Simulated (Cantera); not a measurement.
A perfectly stirred reactor is fed with 10.1 % C2H4, 18.9 % O2, 71.0 % N2, equivalence ratio 1.6, at 7500 Torr; it is adiabatic with a 550 K inlet, and is followed from long to short residence time, starting on the burning branch (τ in s: 0.1, 0.032, 0.01, 0.0034, 0.0011, 0.00036, 0.00011, 3.7e-05, 1.2e-05, 3.9e-06).

Cantera simulation using GRI-Mech 3.0 (53 species, 325 reactions); the numbers are that mechanism's predictions, not measurements. GRI-Mech 3.0 was tuned for natural gas; its chemistry of ethylene as a main component is partial and can be far from experiment.

One state of this run: T (K) = 2309; x C2H4 = 3.32e-5; x O2 = 0.000436; x O = 1.24e-5; x CH2 = 6.02e-6; x HCO = 7.60e-7; x H = 0.00177. x: mole fraction; the columns are a selection and need not sum to one.

Problem. Which value of τ (s) does it belong to?
A. 0.0011
B. 3.7e-5
C. 0.032
D. 0.010

Solution. A, 0.0011
